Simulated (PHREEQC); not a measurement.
PHREEQC input (ion-association model, wateq4f.dat):

```
SOLUTION 1
  temp 90
  units mol/kgw
  pH 7 charge
  B 0.0054
  F 0.0216
  Cu(2) 0.0027
END
```

Output:

```
Initial solution 1.

-----------------------------Solution composition------------------------------

	Elements           Molality       Moles

	B                 5.400e-03   5.400e-03
	Cu(2)             2.700e-03   2.700e-03
	F                 2.160e-02   2.160e-02

----------------------------Description of solution----------------------------

                                       pH  =   3.233      Charge balance
                                       pe  =   4.000
                        Activity of water  =   1.000
                 Ionic strength (mol/kgw)  =   8.470e-03
                       Mass of water (kg)  =   1.000e+00
                 Total alkalinity (eq/kg)  =  -1.620e-02
                       Temperature (°C)  =  90.00
                  Electrical balance (eq)  =  -9.651e-13
 Percent error, 100*(Cat-|An|)/(Cat+|An|)  =  -0.00
                               Iterations  =   8
                                  Total H  = 1.110297e+02
                                  Total O  = 5.551485e+01

----------------------------Distribution of species----------------------------

                                               Log       Log       Log    mole V
   Species          Molality    Activity  Molality  Activity     Gamma  cm³/mol

   H+              6.448e-04   5.854e-04    -3.191    -3.233    -0.042      0.00
   OH-             7.089e-10   6.339e-10    -9.149    -9.198    -0.049     (0)
   H2O             5.551e+01   9.997e-01     1.744    -0.000     0.000     18.66
B             5.400e-03
   H3BO3           2.321e-03   2.326e-03    -2.634    -2.633     0.001     (0)
   BF4-            2.059e-03   1.835e-03    -2.686    -2.736    -0.050     (0)
   BF2(OH)2-       6.377e-04   5.684e-04    -3.195    -3.245    -0.050     (0)
   BF3OH-          3.778e-04   3.368e-04    -3.423    -3.473    -0.050     (0)
   BF(OH)3-        4.450e-06   3.967e-06    -5.352    -5.402    -0.050     (0)
   H2BO3-          6.793e-09   6.055e-09    -8.168    -8.218    -0.050     (0)
Cu(2)         2.700e-03
   Cu+2            2.563e-03   1.688e-03    -2.591    -2.773    -0.181     (0)
   CuF+            1.370e-04   1.227e-04    -3.863    -3.911    -0.048     (0)
   Cu2(OH)2+2      1.130e-07   7.272e-08    -6.947    -7.138    -0.191     (0)
   CuOH+           3.218e-08   2.882e-08    -7.492    -7.540    -0.048     (0)
   Cu(OH)2         1.026e-10   1.028e-10    -9.989    -9.988     0.001     (0)
   Cu(OH)3-        1.181e-20   1.058e-20   -19.928   -19.975    -0.048     (0)
   Cu(OH)4-2       5.602e-30   3.606e-30   -29.252   -29.443    -0.191     (0)
F             2.160e-02
   HF              7.872e-03   7.888e-03    -2.104    -2.103     0.001     (0)
   F-              2.739e-03   2.450e-03    -2.562    -2.611    -0.049     (0)
   BF4-            2.059e-03   1.835e-03    -2.686    -2.736    -0.050     (0)
   BF2(OH)2-       6.377e-04   5.684e-04    -3.195    -3.245    -0.050     (0)
   BF3OH-          3.778e-04   3.368e-04    -3.423    -3.473    -0.050     (0)
   CuF+            1.370e-04   1.227e-04    -3.863    -3.911    -0.048     (0)
   HF2-            8.937e-05   7.992e-05    -4.049    -4.097    -0.049     (0)
   H2F2            1.203e-05   1.205e-05    -4.920    -4.919     0.001     (0)
   BF(OH)3-        4.450e-06   3.967e-06    -5.352    -5.402    -0.050     (0)
H(0)          2.846e-18
   H2              1.423e-18   1.426e-18   -17.847   -17.846     0.001     (0)
O(0)          6.825e-40
   O2              3.412e-40   3.419e-40   -39.467   -39.466     0.001     (0)

------------------------------Saturation indices-------------------------------

  Phase               SI** log IAP   log K(363 K,   1 atm)

  Cu(OH)2          -2.95      3.69    6.64  Cu(OH)2
  CuF2             -5.63     -7.99   -2.37  CuF2
  CuF2:2H2O        -2.97     -7.99   -5.03  CuF2:2H2O
  H2(g)           -14.47    -17.85   -3.38  H2
  H2O(g)           -0.13     -0.00    0.13  H2O
  O2(g)           -36.35    -39.47   -3.11  O2
  Tenorite         -1.93      3.69    5.62  CuO

**For a gas, SI = log10(fugacity). Fugacity = pressure * phi / 1 atm.
  For ideal gases, phi = 1.
```

No solid was allowed to form. Away from 25 °C the constants follow the database's enthalpies or fits; those with neither stay at their 25 °C values. Real BF4- forms and hydrolyses slowly; the run takes it at equilibrium. Rows of some solids may be left out of the saturation table. The pe isn't typed and stays at its default of 4, so the indices of metals, sulfur and redox gases mean little. Solids whose constants lack an enthalpy keep their 25 °C log K in the table.
